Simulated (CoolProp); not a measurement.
The fluid at 263.13 K and 0.821 MPa (liquid) is heated at constant pressure to 391.6 K. The same conditions are run with several fluids, on thermodynamics alone (safety and materials aside).

Values from CoolProp's reference Helmholtz-energy equation of state of each fluid (R22: Kamei 1995; n-decane: Lemmon 2006; 1-butene: Lemmon 2005; isobutane: Bücker 2006; R1336mzz(E): Akasaka 2023).

```
fluid        heat (kJ/kg)  final phase  final density (kg/m³)
-----------  ------------  -----------  ---------------------
R22                   302          gas                   22.9
n-decane              [?]       liquid                    [?]
1-butene              592          gas                    [?]
isobutane             582          gas                   16.2
R1336mzz(E)           [?]          gas                   47.5
```

Q: What belongs in the gaps?

A: 
- n-decane, heat (kJ/kg): 297
- n-decane, final density (kg/m³): 653
- 1-butene, final density (kg/m³): 15.6
- R1336mzz(E), heat (kJ/kg): 262
